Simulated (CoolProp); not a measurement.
100 sccm (0 °C, 1 atm) of nitrogen bubbles through liquid acetone at 313.7 K and leaves saturated at a total pressure of 0.15 MPa (ideal gas phase). Each further row changes one setting.

Model: reference Helmholtz-energy equation of state, Lemmon 2006, in CoolProp. It is a short technical equation, of lower accuracy than the large ones.

```
case                      vapour pressure (kPa)  mole fraction of vapour  delivery (mg/min)  delivery (sccm)  change of delivery for a bath 1 K warmer (%)
------------------------  ---------------------  -----------------------  -----------------  ---------------  --------------------------------------------
as stated                                  57.8                    0.385                [?]              [?]                                           6.5
bath temperature 318.7 K                   69.7                      [?]                [?]              [?]                                           7.2
total pressure 0.3 MPa                     57.8                    0.193               61.8             23.9                                           [?]
```

### Question
Complete the blanks.

### Answer

- as stated, delivery (mg/min): 162
- as stated, delivery (sccm): 62.7
- bath temperature 318.7 K, mole fraction of vapour: 0.465
- bath temperature 318.7 K, delivery (mg/min): 225
- bath temperature 318.7 K, delivery (sccm): 86.9
- total pressure 0.3 MPa, change of delivery for a bath 1 K warmer (%): 4.9
